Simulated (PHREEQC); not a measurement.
# Spent oxide etchant: speciation

Make-up at 25 °C: 0.012 mol HF, 3.1e-05 mol (NH4)2SiF6 and 0.00028 mol H3PO4 per kg of water. Closed to the air; pH follows from the charge balance.

Equilibrium calculation in PHREEQC: ion-association model, phreeqc.dat.

Question: Give the saturation index SI = log(IAP/K) of Quartz (SiO2), Chalcedony (SiO2), before anything precipitates. Which could form?

Answer: Quartz -4.73; Chalcedony -5.16. All of them are undersaturated. (pH 2.58.)

SiF6-2 is the database's only silicon fluoride.
